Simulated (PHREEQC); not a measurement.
Predominance of Ca at 40 °C: total Ca 1e-06 mol/kgw, in an inert sodium salt; pH is set by adding NaOH or an inert acid, and the ionic strength runs from 0.10 to 0.56 mol/kgw over the map. No CO2 enters from the air. The second axis is log10 of total P in mol/kgw; Ca is present as Ca, under 0.21 atm of O2. Only these solids could form: Portlandite, Hydroxyapatite.  Each point names the form that holds most of the Ca.

All values are PHREEQC results (ion-association model, wateq4f.dat), not measurements.

```
log total P | pH from 2 to 12 in steps of 0.62
  -1.2 | AAAAAAAACCCBBBBBB
  -1.7 | AAAAAAAAACCBBBBBB
  -2.2 | AAAAAAAAAAABBBBBB
  -2.7 | AAAAAAAAAAAABBBBB
  -3.2 | AAAAAAAAAAAAABBBB
  -3.7 | AAAAAAAAAAAAAABBB
  -4.2 | AAAAAAAAAAAAAABBB
  -4.7 | AAAAAAAAAAAAAAABB
  -5.2 | AAAAAAAAAAAAAAAAA
  -5.7 | AAAAAAAAAAAAAAAAA
  -6.2 | AAAAAAAAAAAAAAAAA
  -6.7 | AAAAAAAAAAAAAAAAA
  -7.2 | AAAAAAAAAAAAAAAAA
```

Key: A = Ca+2, B = CaPO4-, C = CaHPO4 (aq).

Phases and species missing from the database can't appear, and slow reactions may keep a real system off this map. H3PO4, which wateq4f.dat lacks, is added to it with the constant of phreeqc.dat. At this temperature some constants are extrapolated from 25 °C, and those without enthalpy data are left unchanged.
